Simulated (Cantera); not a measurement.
Cantera run:

```python
import numpy as np
import cantera as ct

gas_names = """
    Br Br2 N N2 Si SiBr SiBr2 SiBr3 SiBr4 SiN Si2 Si2N Si3
""".split()
cond_names = """
    Br2(cr) Br2(L) Si(cr) Si(L) Si3N4(a)
""".split()


# ... load() reads the species with a 1 bar reference pressure and builds the phases ...
atoms = {
    'Si': {'Si': 1},
    'Br2': {'Br': 2},
    'N2': {'N': 2},
}
top_T = {'Si3N4(a)': 2400}  # K; cautious upper limits of use, not melting points


# ... equilibrate(T, P, feed) seeds the gas with the atoms and calls Mixture.equilibrate('TP', solver="vcs", rtol=1e-11, max_steps=5000) ...
results = []
feed = {'Si': 1, 'Br2': 0.67, 'N2': 0.61}  # mol
P = 45000  # Pa
for T in [598, 698, 798, 898, 998, 1098, 1198, 1298, 1398]:
    mix = equilibrate(T, P, feed)
    results.append((T, P, feed, dict(zip(mix.species_names, mix.species_moles))))

top = {s: max(r[3][s] / sum(r[3][g] for g in gas_names) for r in results) for s in gas_names}
cols = sorted((s for s in top if top[s] > 0.0001), key=lambda s: -top[s])[:8]
seen = [c for c in cond_names if any(r[3].get(c, 0) > 1e-12 for r in results)]
print("log10 of partial pressures in bar; condensed amounts in mol")
print(f"{'T/K':>10s}" + "".join(f"{s[:9]:>10s}" for s in cols + seen))
for T, P, feed, n in results:
    ng = sum(n[g] for g in gas_names)
    print(f"{T:10.4g}" + "".join(f"{np.log10(max(n[s] / ng * P / 1e5, 1e-99)):10.3f}" for s in cols)
          + "".join(f"{n.get(c, 0):10.4g}" for c in seen))
```

Output:

```
log10 of partial pressures in bar; condensed amounts in mol
       T/K     SiBr4        N2     SiBr3     SiBr2        Br  Si3N4(a)
       598    -0.522    -0.825   -10.608   -16.053   -10.680    0.2217
       698    -0.522    -0.825    -8.469   -12.577    -8.757    0.2217
       798    -0.522    -0.825    -6.870    -9.979    -7.315    0.2217
       898    -0.522    -0.825    -5.630    -7.967    -6.193    0.2217
       998    -0.522    -0.825    -4.642    -6.364    -5.295    0.2217
      1098    -0.522    -0.825    -3.837    -5.059    -4.559    0.2217
      1198    -0.523    -0.825    -3.169    -3.977    -3.946    0.2216
      1298    -0.528    -0.825    -2.609    -3.067    -3.426    0.2213
      1398    -0.542    -0.825    -2.139    -2.297    -2.982    0.2201
```

Method: chemical equilibrium by Gibbs-energy minimisation in Cantera with the NASA 1993 tables (ideal gas, pure condensed phases). N2 is the only nitrogen source here; it is nearly inert below about 1500 K, so the nitride shown seldom forms there in practice. The tables' values for SiBr3 are old estimates; treat these amounts as uncertain.
